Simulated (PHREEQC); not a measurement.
PHREEQC input (ion-association model, phreeqc.dat):

```
SOLUTION 1
  temp 64
  units mol/kgw
  pH 7 charge
  N(5) 0.111
  K 0.0996
  P 0.0056
END
```

Output (species under 1e-08 mol/kgw left out):

```
Initial solution 1.

-----------------------------Solution composition------------------------------

	Elements           Molality       Moles

	K                 9.960e-02   9.960e-02
	N(5)              1.110e-01   1.110e-01
	P                 5.600e-03   5.600e-03

----------------------------Description of solution----------------------------

                                       pH  =   1.965      Charge balance
                                       pe  =   4.000
    Specific Conductance (µS/cm,  64°C)  = 33026
                        Density (g/cm³)  =   0.98755
                               Volume (L)  =   1.02409
                        Activity of water  =   0.996
                 Ionic strength (mol/kgw)  =   1.130e-01
                       Mass of water (kg)  =   1.000e+00
                 Total alkalinity (eq/kg)  =  -1.700e-02
                       Temperature (°C)  =  64.00
                  Electrical balance (eq)  =  -2.109e-13
 Percent error, 100*(Cat-|An|)/(Cat+|An|)  =  -0.00
                               Iterations  =  10
                                  Total H  = 1.110406e+02
                                  Total O  = 5.586162e+01

----------------------------Distribution of species----------------------------

                                               Log       Log       Log    mole V
   Species          Molality    Activity  Molality  Activity     Gamma  cm³/mol

   H+              1.340e-02   1.084e-02    -1.873    -1.965    -0.092      0.00
   H2O             5.551e+01   9.961e-01     1.744    -0.002     0.000     18.36
K             9.960e-02
   K+              9.960e-02   7.365e-02    -1.002    -1.133    -0.131     10.09
N(5)          1.110e-01
   NO3-            1.110e-01   8.072e-02    -0.955    -1.093    -0.138     32.08
P             5.600e-03
   H3PO4           3.600e-03   3.695e-03    -2.444    -2.432     0.011     48.76
   H2PO4-          2.000e-03   1.534e-03    -2.699    -2.814    -0.115     32.63
   HPO4-2          3.171e-08   1.066e-08    -7.499    -7.972    -0.474      6.00

------------------------------Saturation indices-------------------------------

  Phase               SI** log IAP   log K(337 K,   1 atm)

  H2(g)           -12.09    -15.23   -3.14  H2
  H2O(g)           -0.63     -0.00    0.63  H2O
  O2(g)           -47.72    -50.80   -3.08  O2

**For a gas, SI = log10(fugacity). Fugacity = pressure * phi / 1 atm.
  For ideal gases, phi = 1.
```

No solid was allowed to form. Complexes and solids missing from the database can't appear. Constants without temperature data keep their 25 °C values here. Rows of some solids may be left out of the saturation table. The pe isn't typed and stays at its default of 4, so the indices of metals, sulfur and redox gases mean little. Solids whose constants lack an enthalpy keep their 25 °C log K in the table.
